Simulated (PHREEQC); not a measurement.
PHREEQC input (ion-association model, wateq4f.dat):

```
SOLUTION_SPECIES
  PO4-3 + 3H+ = H3PO4  # constants of phreeqc.dat
    -log_k 21.721
    -delta_h -10.1 kJ
SOLUTION 1
  temp 53
  units mol/kgw
  pH 7 charge
  B 0.0032
  P 0.68
  K 1.36
END
```

Output:

```
Initial solution 1.

-----------------------------Solution composition------------------------------

	Elements           Molality       Moles

	B                 3.200e-03   3.200e-03
	K                 1.360e+00   1.360e+00
	P                 6.800e-01   6.800e-01

----------------------------Description of solution----------------------------

                                       pH  =   8.604      Charge balance
                                       pe  =   4.000
                        Activity of water  =   0.968
                 Ionic strength (mol/kgw)  =   1.748e+00
                       Mass of water (kg)  =   1.000e+00
                 Total alkalinity (eq/kg)  =   6.800e-01
                       Temperature (°C)  =  53.00
                  Electrical balance (eq)  =  -5.355e-14
 Percent error, 100*(Cat-|An|)/(Cat+|An|)  =  -0.00
                               Iterations  =   8
                                  Total H  = 1.117021e+02
                                  Total O  = 5.823586e+01

----------------------------Distribution of species----------------------------

                                               Log       Log       Log    mole V
   Species          Molality    Activity  Molality  Activity     Gamma  cm³/mol

   OH-             4.676e-05   2.455e-05    -4.330    -4.610    -0.280     (0)
   H+              3.461e-09   2.488e-09    -8.461    -8.604    -0.143      0.00
   H2O             5.551e+01   9.678e-01     1.744    -0.014     0.000     18.26
B             3.200e-03
   H2BO3-          1.747e-03   8.015e-04    -2.758    -3.096    -0.338     (0)
   H3BO3           1.453e-03   2.173e-03    -2.838    -2.663     0.175     (0)
H(0)          4.544e-29
   H2              2.272e-29   3.398e-29   -28.644   -28.469     0.175     (0)
K             1.360e+00
   K+              1.214e+00   6.769e-01     0.084    -0.169    -0.254     (0)
   KHPO4-          1.463e-01   9.012e-02    -0.835    -1.045    -0.210     (0)
O(0)          8.241e-28
   O2              4.121e-28   6.162e-28   -27.385   -27.210     0.175     (0)
P             6.800e-01
   HPO4-2          5.278e-01   6.828e-02    -0.278    -1.166    -0.888     (0)
   KHPO4-          1.463e-01   9.012e-02    -0.835    -1.045    -0.210     (0)
   H2PO4-          3.849e-03   2.371e-03    -2.415    -2.625    -0.210     (0)
   PO4-3           2.055e-03   2.063e-05    -2.687    -4.686    -1.998     (0)
   H3PO4           7.881e-10   1.179e-09    -9.103    -8.929     0.175     (0)

------------------------------Saturation indices-------------------------------

  Phase               SI** log IAP   log K(326 K,   1 atm)

  H2(g)           -25.21    -28.47   -3.26  H2
  H2O(g)           -0.86     -0.01    0.85  H2O
  O2(g)           -24.17    -27.21   -3.04  O2

**For a gas, SI = log10(fugacity). Fugacity = pressure * phi / 1 atm.
  For ideal gases, phi = 1.
```

Precipitation was switched off in this run. Ionic strength above about 0.7 mol/kgw puts this run outside the model's range. Species that the database lacks are ignored. H3PO4, which wateq4f.dat lacks, is added to it with the constant of phreeqc.dat. Constants without temperature data keep their 25 °C values here. Rows of some solids may be left out of the saturation table. The pe isn't typed and stays at its default of 4, so the indices of metals, sulfur and redox gases mean little. Solids whose constants lack an enthalpy keep their 25 °C log K in the table.
